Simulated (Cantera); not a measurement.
Cantera run:

```python
import numpy as np
import cantera as ct

gas_names = [...]  # 87 gases of nasa_gas.yaml made of C, H, Si
cond_names = """
    C(gr) C6H6(L) C7H8(L) C8H18(L),n-octa Si(cr) Si(L) SiC(b)
""".split()


# ... load() reads the species with a 1 bar reference pressure and builds the phases ...
atoms = {
    'CH3SiH3': {'C': 1, 'H': 6, 'Si': 1},
    'C2H4': {'C': 2, 'H': 4},
    'H2': {'H': 2},
}
top_T = {'C(gr)': 4500, 'SiC(b)': 3050}  # K; cautious upper limits of use, not melting points


# ... equilibrate(T, P, feed) seeds the gas with the atoms and calls Mixture.equilibrate('TP', solver="vcs", rtol=1e-11, max_steps=5000) ...
results = []
P = 1500  # Pa
for T in [1025, 1075, 1125, 1175, 1225, 1275, 1325, 1375, 1425, 1475, 1525, 1575]:
    for m in [2.6, 4.1, 6.2, 9.5, 15, 22, 34, 53, 81, 120]:
        feed = {'CH3SiH3': 1, 'C2H4': 0.016, 'H2': m}  # mol
        mix = equilibrate(T, P, feed)
        results.append((T, P, feed, dict(zip(mix.species_names, mix.species_moles))))

for T, P, feed, n in results:
    print(f"{T:7g} {feed['H2']:10.4g}  " + (" + ".join(c for c in cond_names if n.get(c, 0) > 1e-12) or "gas only"))
```

It prints:

```
   1025        2.6  C(gr) + SiC(b)
   1025        4.1  C(gr) + SiC(b)
   1025        6.2  C(gr) + SiC(b)
   1025        9.5  C(gr) + SiC(b)
   1025         15  C(gr) + SiC(b)
   1025         22  C(gr) + SiC(b)
   1025         34  SiC(b)
   1025         53  SiC(b)
   1025         81  SiC(b)
   1025        120  SiC(b)
   1075        2.6  C(gr) + SiC(b)
   1075        4.1  C(gr) + SiC(b)
   1075        6.2  C(gr) + SiC(b)
   1075        9.5  C(gr) + SiC(b)
   1075         15  C(gr) + SiC(b)
   1075         22  C(gr) + SiC(b)
   1075         34  C(gr) + SiC(b)
   1075         53  SiC(b)
   1075         81  SiC(b)
   1075        120  SiC(b)
   1125        2.6  C(gr) + SiC(b)
   1125        4.1  C(gr) + SiC(b)
   1125        6.2  C(gr) + SiC(b)
   1125        9.5  C(gr) + SiC(b)
   1125         15  C(gr) + SiC(b)
   1125         22  C(gr) + SiC(b)
   1125         34  C(gr) + SiC(b)
   1125         53  C(gr) + SiC(b)
   1125         81  SiC(b)
   1125        120  SiC(b)
   1175        2.6  C(gr) + SiC(b)
   1175        4.1  C(gr) + SiC(b)
   1175        6.2  C(gr) + SiC(b)
   1175        9.5  C(gr) + SiC(b)
   1175         15  C(gr) + SiC(b)
   1175         22  C(gr) + SiC(b)
   1175         34  C(gr) + SiC(b)
   1175         53  C(gr) + SiC(b)
   1175         81  C(gr) + SiC(b)
   1175        120  SiC(b)
   1225        2.6  C(gr) + SiC(b)
   1225        4.1  C(gr) + SiC(b)
   1225        6.2  C(gr) + SiC(b)
   1225        9.5  C(gr) + SiC(b)
   1225         15  C(gr) + SiC(b)
   1225         22  C(gr) + SiC(b)
   1225         34  C(gr) + SiC(b)
   1225         53  C(gr) + SiC(b)
   1225         81  C(gr) + SiC(b)
   1225        120  C(gr) + SiC(b)
   1275        2.6  C(gr) + SiC(b)
   1275        4.1  C(gr) + SiC(b)
   1275        6.2  C(gr) + SiC(b)
   1275        9.5  C(gr) + SiC(b)
   1275         15  C(gr) + SiC(b)
   1275         22  C(gr) + SiC(b)
   1275         34  C(gr) + SiC(b)
   1275         53  C(gr) + SiC(b)
   1275         81  C(gr) + SiC(b)
   1275        120  C(gr) + SiC(b)
   1325        2.6  C(gr) + SiC(b)
   1325        4.1  C(gr) + SiC(b)
   1325        6.2  C(gr) + SiC(b)
   1325        9.5  C(gr) + SiC(b)
   1325         15  C(gr) + SiC(b)
   1325         22  C(gr) + SiC(b)
   1325         34  C(gr) + SiC(b)
   1325         53  C(gr) + SiC(b)
   1325         81  C(gr) + SiC(b)
   1325        120  C(gr) + SiC(b)
   1375        2.6  C(gr) + SiC(b)
   1375        4.1  C(gr) + SiC(b)
   1375        6.2  C(gr) + SiC(b)
   1375        9.5  C(gr) + SiC(b)
   1375         15  C(gr) + SiC(b)
   1375         22  C(gr) + SiC(b)
   1375         34  C(gr) + SiC(b)
   1375         53  C(gr) + SiC(b)
   1375         81  C(gr) + SiC(b)
   1375        120  C(gr) + SiC(b)
   1425        2.6  C(gr) + SiC(b)
   1425        4.1  C(gr) + SiC(b)
   1425        6.2  C(gr) + SiC(b)
   1425        9.5  C(gr) + SiC(b)
   1425         15  C(gr) + SiC(b)
   1425         22  C(gr) + SiC(b)
   1425         34  C(gr) + SiC(b)
   1425         53  C(gr) + SiC(b)
   1425         81  C(gr) + SiC(b)
   1425        120  C(gr) + SiC(b)
   1475        2.6  C(gr) + SiC(b)
   1475        4.1  C(gr) + SiC(b)
   1475        6.2  C(gr) + SiC(b)
   1475        9.5  C(gr) + SiC(b)
   1475         15  C(gr) + SiC(b)
   1475         22  C(gr) + SiC(b)
   1475         34  C(gr) + SiC(b)
   1475         53  C(gr) + SiC(b)
   1475         81  C(gr) + SiC(b)
   1475        120  C(gr) + SiC(b)
   1525        2.6  C(gr) + SiC(b)
   1525        4.1  C(gr) + SiC(b)
   1525        6.2  C(gr) + SiC(b)
   1525        9.5  C(gr) + SiC(b)
   1525         15  C(gr) + SiC(b)
   1525         22  C(gr) + SiC(b)
   1525         34  C(gr) + SiC(b)
   1525         53  C(gr) + SiC(b)
   1525         81  C(gr) + SiC(b)
   1525        120  C(gr) + SiC(b)
   1575        2.6  C(gr) + SiC(b)
   1575        4.1  C(gr) + SiC(b)
   1575        6.2  C(gr) + SiC(b)
   1575        9.5  C(gr) + SiC(b)
   1575         15  C(gr) + SiC(b)
   1575         22  C(gr) + SiC(b)
   1575         34  C(gr) + SiC(b)
   1575         53  C(gr) + SiC(b)
   1575         81  C(gr) + SiC(b)
   1575        120  C(gr) + SiC(b)
```

Cantera equilibrium calculation (NASA polynomials, part measured and part estimated; ideal gas, pure solids and liquids). The feed counts by its element totals alone.
